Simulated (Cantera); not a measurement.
Reactions in the system H-N-O-V

Cantera with NASA thermochemical tables; ideal gases at 1 bar, condensed phases pure. Values are per mole of reaction as written; species without (g) are pure solids or liquids, kept so even where they would boil at 1 bar. VN, VO: taken at fixed stoichiometry.

3 H₂O(g) + N₂(g) + 3 V₂O₃ = 6 VO₂(g) + 2 NH₃(g)

```tsv
T (K)	ΔH° (kJ)	ΔS° (J/K)	ΔG° (kJ)	log10 K
300	2893.9	923.9	2616.8	-455.62
2148	2615.3	655.9	1206.5	-29.34
2173	2609.6	653.2	1190.1	-28.61
2198	2603.9	650.6	1173.8	-27.89
2223	2598.1	648.0	1157.6	-27.20
2248	2592.3	645.4	1141.4	-26.52
2273	2586.4	642.8	1125.3	-25.86
2298	2580.4	640.2	1109.3	-25.21
```

V₂O₅ + 6 H(g) = 3 H₂O(g) + 2 VO

```json
[
 {"T (K)": "300", "ΔH° (kJ)": "-1346.5", "ΔS° (J/K)": "-174.7", "ΔG° (kJ)": "-1294.1", "log10 K": "225.32", "condensed phases": "V₂O₅(s), VO(s)"},
 {"T (K)": "2148", "ΔH° (kJ)": "-1394.5", "ΔS° (J/K)": "-308.6", "ΔG° (kJ)": "-731.7", "log10 K": "17.79", "condensed phases": "V₂O₅(l), VO(l)"},
 {"T (K)": "2173", "ΔH° (kJ)": "-1395.3", "ΔS° (J/K)": "-308.9", "ΔG° (kJ)": "-723.9", "log10 K": "17.40", "condensed phases": "V₂O₅(l), VO(l)"},
 {"T (K)": "2198", "ΔH° (kJ)": "-1396.1", "ΔS° (J/K)": "-309.3", "ΔG° (kJ)": "-716.2", "log10 K": "17.02", "condensed phases": "V₂O₅(l), VO(l)"},
 {"T (K)": "2223", "ΔH° (kJ)": "-1396.8", "ΔS° (J/K)": "-309.7", "ΔG° (kJ)": "-708.5", "log10 K": "16.65", "condensed phases": "V₂O₅(l), VO(l)"},
 {"T (K)": "2248", "ΔH° (kJ)": "-1397.6", "ΔS° (J/K)": "-310.0", "ΔG° (kJ)": "-700.7", "log10 K": "16.28", "condensed phases": "V₂O₅(l), VO(l)"},
 {"T (K)": "2273", "ΔH° (kJ)": "-1398.3", "ΔS° (J/K)": "-310.3", "ΔG° (kJ)": "-693.0", "log10 K": "15.92", "condensed phases": "V₂O₅(l), VO(l)"},
 {"T (K)": "2298", "ΔH° (kJ)": "-1399.1", "ΔS° (J/K)": "-310.6", "ΔG° (kJ)": "-685.2", "log10 K": "15.57", "condensed phases": "V₂O₅(l), VO(l)"}
]
```

3 V + 3 OH(g) + N(g) = NH₃(g) + 3 VO

```tsv
T (K)	ΔH° (kJ)	ΔS° (J/K)	ΔG° (kJ)	log10 K	condensed phases
300	-1932.0	-481.4	-1787.6	311.24	V(s), VO(s)
2148	-1708.5	-356.5	-942.8	22.93	V(s), VO(l)
2173	-1708.3	-356.4	-933.9	22.45	V(s), VO(l)
2198	-1776.8	-387.7	-924.7	21.98	V(l), VO(l)
2223	-1776.9	-387.7	-915.0	21.50	V(l), VO(l)
2248	-1777.0	-387.8	-905.3	21.04	V(l), VO(l)
2273	-1777.1	-387.8	-895.6	20.58	V(l), VO(l)
2298	-1777.1	-387.8	-885.9	20.14	V(l), VO(l)
```

2 VN + 4 H₂O₂(g) = V₂O₄ + 4 H₂O(g) + 2 N(g)

| T (K) | ΔH° (kJ) | ΔS° (J/K) | ΔG° (kJ) | log10 K | condensed phases |
|---|---|---|---|---|---|
| 300 | -469.5 | 153.1 | -515.4 | 89.74 | VN(s), V₂O₄(s) |
| 2148 | -312.1 | 287.2 | -929.1 | 22.59 | VN(s), V₂O₄(l) |
| 2173 | -311.2 | 287.6 | -936.3 | 22.51 | VN(s), V₂O₄(l) |
| 2198 | -310.4 | 288.0 | -943.5 | 22.42 | VN(s), V₂O₄(l) |
| 2223 | -309.5 | 288.4 | -950.7 | 22.34 | VN(s), V₂O₄(l) |
| 2248 | -308.7 | 288.8 | -957.9 | 22.26 | VN(s), V₂O₄(l) |
| 2273 | -307.8 | 289.2 | -965.1 | 22.18 | VN(s), V₂O₄(l) |
| 2298 | -307.0 | 289.5 | -972.4 | 22.10 | VN(s), V₂O₄(l) |
